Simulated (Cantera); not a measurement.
An adiabatic, constant-pressure homogeneous reactor starts with CO : H₂ : CH₄ : O₂ : N₂ = 1 : 0.053 : 0.2 : 2.11 : 8.63 (molar parts), equivalence ratio 0.44, at 1375 K and 3.90 bar. Integrator tolerance rtol = 1e-08.

Cantera simulation using GRI-Mech 3.0 (53 species, 325 reactions); the numbers are that mechanism's predictions, not measurements.

**Question.** What does this change do: initial temperature 1375 to 1400 K?

**Answer.** 
```tsv
quantity	before	after
time of steepest temperature rise	0.145 ms	0.123 ms
temperature at 3.00 s	2332 K	2351 K
equilibrium temperature	2332 K	2351 K
x(CO) at 3.00 s	0.00236 (gas-phase equilibrium 0.00236)	0.00263 (gas-phase equilibrium 0.00263)
x(H₂) at 3.00 s	0.000153 (gas-phase equilibrium 0.000153)	0.000169 (gas-phase equilibrium 0.000169)
x(CH₄) at 3.00 s	<1e-12 (gas-phase equilibrium <1e-12)	<1e-12 (gas-phase equilibrium <1e-12)
x(C₂H₄) at 3.00 s	<1e-12 (gas-phase equilibrium <1e-12)	<1e-12 (gas-phase equilibrium <1e-12)
x(CH₂O) at 3.00 s	<1e-12 (gas-phase equilibrium <1e-12)	<1e-12 (gas-phase equilibrium <1e-12)
x(H₂O₂) at 3.00 s	1.11e-7 (gas-phase equilibrium 1.11e-7)	1.16e-7 (gas-phase equilibrium 1.16e-7)
x(NO) at 3.00 s	0.0111 (gas-phase equilibrium 0.0111)	0.0115 (gas-phase equilibrium 0.0115)
```

**Question.** What does this change do: initial temperature 1375 to 1450 K?

**Answer.** 
| quantity | before | after |
|---|---|---|
| time of steepest temperature rise | 0.145 ms | 89.1 µs |
| temperature at 3.00 s | 2332 K | 2387 K |
| equilibrium temperature | 2332 K | 2387 K |
| x(CO) at 3.00 s | 0.00236 (gas-phase equilibrium 0.00236) | 0.00326 (gas-phase equilibrium 0.00326) |
| x(H₂) at 3.00 s | 0.000153 (gas-phase equilibrium 0.000153) | 0.000205 (gas-phase equilibrium 0.000205) |
| x(CH₄) at 3.00 s | <1e-12 (gas-phase equilibrium <1e-12) | <1e-12 (gas-phase equilibrium <1e-12) |
| x(C₂H₄) at 3.00 s | <1e-12 (gas-phase equilibrium <1e-12) | <1e-12 (gas-phase equilibrium <1e-12) |
| x(CH₂O) at 3.00 s | <1e-12 (gas-phase equilibrium <1e-12) | 1.05e-12 (gas-phase equilibrium 1.05e-12) |
| x(H₂O₂) at 3.00 s | 1.11e-7 (gas-phase equilibrium 1.11e-7) | 1.26e-7 (gas-phase equilibrium 1.26e-7) |
| x(NO) at 3.00 s | 0.0111 (gas-phase equilibrium 0.0111) | 0.0124 (gas-phase equilibrium 0.0124) |
